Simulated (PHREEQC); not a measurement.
Dissolve 0.0013 mol KOH, 0.253 mol Fe(NO3)3 and 4.7e-05 mol CO2 per kg of water at 25 °C. Closed to the air; pH follows from the charge balance.

Equilibrium calculation in PHREEQC: ion-association model, wateq4f.dat.

### Question
Give the saturation index SI = log(IAP/K) of Fe(OH)3(a) (Fe(OH)3), Hematite (Fe2O3), Goethite (FeOOH), before anything precipitates. Which could form?

### Answer
Fe(OH)3(a) -1.84; Hematite +10.13; Goethite +4.06. Supersaturated: Hematite, Goethite. (pH 1.65.)

The ionic strength is past about 0.7 mol/kgw, beyond the range of this activity model, so the values are rough.
